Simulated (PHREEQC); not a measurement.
PHREEQC input (ion-association model, wateq4f.dat):

```
SOLUTION 1
  temp 73
  units mol/kgw
  pH 7 charge
  S(6) 0.0082
  Ag 0.0164
END
```

Output:

```
Initial solution 1.

-----------------------------Solution composition------------------------------

	Elements           Molality       Moles

	Ag                1.640e-02   1.640e-02
	S(6)              8.200e-03   8.200e-03

----------------------------Description of solution----------------------------

                                       pH  =   6.529      Charge balance
                                       pe  =   4.000
                        Activity of water  =   1.000
                 Ionic strength (mol/kgw)  =   2.161e-02
                       Mass of water (kg)  =   1.000e+00
                 Total alkalinity (eq/kg)  =  -1.174e-17
                       Temperature (°C)  =  73.00
                  Electrical balance (eq)  =  -1.821e-15
 Percent error, 100*(Cat-|An|)/(Cat+|An|)  =  -0.00
                               Iterations  =   4
                                  Total H  = 1.110124e+02
                                  Total O  = 5.553902e+01

----------------------------Distribution of species----------------------------

                                               Log       Log       Log    mole V
   Species          Molality    Activity  Molality  Activity     Gamma  cm³/mol

   OH-             7.059e-07   6.003e-07    -6.151    -6.222    -0.070     (0)
   H+              3.377e-07   2.961e-07    -6.471    -6.529    -0.057      0.00
   H2O             5.551e+01   9.996e-01     1.744    -0.000     0.000     18.46
Ag            1.640e-02
   Ag+             1.490e-02   1.273e-02    -1.827    -1.895    -0.068     (0)
   AgSO4-          1.497e-03   1.279e-03    -2.825    -2.893    -0.068     (0)
   AgOH            4.277e-08   4.298e-08    -7.369    -7.367     0.002     (0)
   Ag(OH)2-        1.698e-13   1.451e-13   -12.770   -12.838    -0.068     (0)
H(0)          8.184e-25
   H2              4.092e-25   4.112e-25   -24.388   -24.386     0.002     (0)
O(0)          1.079e-30
   O2              5.395e-31   5.422e-31   -30.268   -30.266     0.002     (0)
S(6)          8.200e-03
   SO4-2           6.702e-03   3.635e-03    -2.174    -2.439    -0.266     (0)
   AgSO4-          1.497e-03   1.279e-03    -2.825    -2.893    -0.068     (0)
   HSO4-           4.110e-07   3.518e-07    -6.386    -6.454    -0.068     (0)

------------------------------Saturation indices-------------------------------

  Phase               SI** log IAP   log K(346 K,   1 atm)

  Ag2O             -2.25      9.27   11.52  Ag2O
  AgMetal           5.05     -5.90  -10.95  Ag
  H2(g)           -21.06    -24.39   -3.33  H2
  H2O(g)           -0.44     -0.00    0.44  H2O
  O2(g)           -27.17    -30.27   -3.09  O2

**For a gas, SI = log10(fugacity). Fugacity = pressure * phi / 1 atm.
  For ideal gases, phi = 1.
```

This is a speciation only: nothing precipitates in the calculation. At this temperature some constants are extrapolated from 25 °C, and those without enthalpy data are left unchanged. Rows of some solids may be left out of the saturation table. The pe isn't typed and stays at its default of 4, so the indices of metals, sulfur and redox gases mean little. Solids whose constants lack an enthalpy keep their 25 °C log K in the table.
